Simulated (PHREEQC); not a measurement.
# Spent oxide etchant: speciation

Consider water at 25 °C with 16 mmol/kgw HF, 16 mmol/kgw H2SiF6, 2.8 mmol/kgw H3PO4 and 80 mmol/kgw HCl. Closed to the air; pH follows from the charge balance.

Model: ion-association model, phreeqc.dat, run in PHREEQC.

### Question
Give the saturation index SI = log(IAP/K) of Quartz (SiO2), Chalcedony (SiO2), SiO2(a) (SiO2), before anything precipitates. Which could form?

### Answer
Quartz -0.77; Chalcedony -1.20; SiO2(a) -2.04. All of them are undersaturated. (pH 1.04.)

SiF6-2 is the database's only silicon fluoride.

A positive SI says that a solid can form, not how fast.
